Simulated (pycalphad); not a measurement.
An equivalent pycalphad script:

```python
from pycalphad import Database, equilibrium, calculate, variables as v
import numpy as np
db = Database('COST507.tdb')
comps = ['AL', 'SI', 'C', 'VA']
phases = ['AL4C3', 'AL4SIC4', 'AL8SIC7', 'CSI', 'DIAMOND_A4', 'FCC_A1', 'GRAPHITE', 'LIQUID']
eq = equilibrium(db, comps, phases, {v.X('SI'): 0.0184, v.X('C'): 0.0041, v.T: np.arange(1850, 499, -75), v.P: 101325, v.N: 1}, output=['HM', 'SM'])
```

All values are pycalphad results on the COST 507 light-alloy database (1999) (1 atm), not direct measurements. The data set is of 1999 and partly superseded. Amounts are mole fractions of atoms.

Results at three of the temperatures:

```
T = 1775.00 K, P = 101325 Pa, N = 1 mol of atoms
G = -108350 J/mol, H = 56116 J/mol, S = 92.66 J/(mol K)  (SER reference)
chemical potentials (J/mol): Al -107785, Si -147300, C -68228
phase             fraction      x(Al)      x(Si)       x(C)
LIQUID              0.9966     0.9789     0.0185     0.0027
AL4C3               0.0034     0.5705   0.000883     0.4286
```

```
T = 1700.00 K, P = 101325 Pa, N = 1 mol of atoms
G = -101460 J/mol, H = 53393 J/mol, S = 91.09 J/(mol K)  (SER reference)
chemical potentials (J/mol): Al -100914, Si -137900, C -68080
phase             fraction      x(Al)      x(Si)       x(C)
LIQUID              0.9933     0.9802     0.0185     0.0013
AL4C3               0.0067     0.5706    0.00085     0.4286
```

```
T = 1475.00 K, P = 101325 Pa, N = 1 mol of atoms
G = -81485 J/mol, H = 45986 J/mol, S = 86.42 J/(mol K)  (SER reference)
chemical potentials (J/mol): Al -81001, Si -110235, C -67974
phase             fraction      x(Al)      x(Si)       x(C)
LIQUID              0.9906     0.9813     0.0186   8.43e-05
AL4C3               0.0094     0.5707   0.000748     0.4286
```

Changes of the phase set, refined by bisection:

| T (K) | phases above | phases below |
|---|---|---|
| 1821.5 | LIQUID | AL4C3 + LIQUID |
| 1041.7 | AL4C3 + LIQUID | AL4C3 + AL8SIC7 + LIQUID |
| 1035.7 | AL4C3 + AL8SIC7 + LIQUID | AL8SIC7 + LIQUID |
| 922.4 | AL8SIC7 + LIQUID | AL8SIC7 + FCC_A1 + LIQUID |
| 877.7 | AL8SIC7 + FCC_A1 + LIQUID | AL4SIC4 + FCC_A1 + LIQUID |
| 850.1 | AL4SIC4 + FCC_A1 + LIQUID | AL4SIC4 + DIAMOND_A4 + FCC_A1 |
| 698 ± 1 | AL4SIC4 + DIAMOND_A4 + FCC_A1 | AL8SIC7 + DIAMOND_A4 + FCC_A1 |

Database names, with the compositions (at.%) that they take in these runs: AL4C3: Al 57 C 43; AL8SIC7: Al 50 C 44 Si 6; AL4SIC4: Al 44 C 44 Si 11. FCC_A1 is fcc; DIAMOND_A4 is diamond (Si).
